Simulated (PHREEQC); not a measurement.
Part of a PHREEQC output (ion-association model, wateq4f.dat) (species under 1e-09 mol/kgw left out):

```
Initial solution 1.

-----------------------------Solution composition------------------------------

	Elements           Molality       Moles

	Cl                4.670e-03   4.670e-03
	K                 3.700e-03   3.700e-03
	N(-3)             1.210e-03   1.210e-03

----------------------------Description of solution----------------------------

                                       pH  =   7.538      Charge balance
                                       pe  =   4.000
                        Activity of water  =   1.000
                 Ionic strength (mol/kgw)  =   4.675e-03
                       Mass of water (kg)  =   1.000e+00
                 Total alkalinity (eq/kg)  =   2.400e-04
                       Temperature (°C)  =  67.00
                  Electrical balance (eq)  =  -1.605e-14
 Percent error, 100*(Cat-|An|)/(Cat+|An|)  =  -0.00
                               Iterations  =   5
                                  Total H  = 1.110170e+02
                                  Total O  = 5.550622e+01

----------------------------Distribution of species----------------------------

                                               Log       Log       Log    mole V
   Species          Molality    Activity  Molality  Activity     Gamma  cm³/mol

   OH-             4.980e-06   4.594e-06    -5.303    -5.338    -0.035     (0)
   H+              3.114e-08   2.896e-08    -7.507    -7.538    -0.031      0.00
   H2O             5.551e+01   9.998e-01     1.744    -0.000     0.000     18.39
Cl            4.670e-03
   Cl-             4.670e-03   4.308e-03    -2.331    -2.366    -0.035     (0)
K             3.700e-03
   K+              3.700e-03   3.413e-03    -2.432    -2.467    -0.035     (0)
N(-3)         1.210e-03
   NH4+            9.749e-04   9.001e-04    -3.011    -3.046    -0.035     (0)
   NH3             2.351e-04   2.351e-04    -3.629    -3.629     0.000     (0)

------------------------------Saturation indices-------------------------------

  Phase               SI** log IAP   log K(340 K,   1 atm)

  H2(g)           -23.08    -26.39   -3.31  H2
  H2O(g)           -0.56     -0.00    0.56  H2O
  NH3(g)           -4.66     -3.63    1.03  NH3
  O2(g)           -24.65    -27.73   -3.08  O2

**For a gas, SI = log10(fugacity). Fugacity = pressure * phi / 1 atm.
  For ideal gases, phi = 1.
```

**Question.** What share of the N does its main species hold, and what mean charge does dissolved N carry?

**Answer.** NH4+ holds 81 % of the N; over all its species the charge per N is 0.81.

This is a speciation only: nothing precipitates in the calculation. Complexes and solids missing from the database can't appear. Away from 25 °C the constants follow the database's enthalpies or fits; those with neither stay at their 25 °C values. Rows of some solids may be left out of the saturation table. The pe isn't typed and stays at its default of 4, so the indices of metals, sulfur and redox gases mean little. Solids whose constants lack an enthalpy keep their 25 °C log K in the table.
